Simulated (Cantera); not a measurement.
Standard-state values (1 bar) from the NASA 1993 polynomials, evaluated with Cantera. Values are per mole of reaction as written; species without (g) are pure solids or liquids, kept so even where they would boil at 1 bar. TiO: taken at fixed stoichiometry.

**Question.** Between 1473 and 2473 K, where is each reaction favourable under standard conditions?
- N(g) + 2 Ti2O3 → 4 TiO + NO2(g)
- 2 NO2(g) + 12 Ti3O5 → N2O(g) + 9 Ti4O7

**Answer.** 
- N(g) + 2 Ti2O3 → 4 TiO + NO2(g): ΔG° is 371 kJ at 1473 K and 333 kJ at 2473 K; it stays positive (K < 1). ΔH° is 385 kJ and ΔS° 21 J/K at 2473 K.
- 2 NO2(g) + 12 Ti3O5 → N2O(g) + 9 Ti4O7: ΔG° is -769 kJ at 1473 K and -556 kJ at 2473 K; it stays negative (K > 1). ΔH° is -1295 kJ and ΔS° -299 J/K at 2473 K.
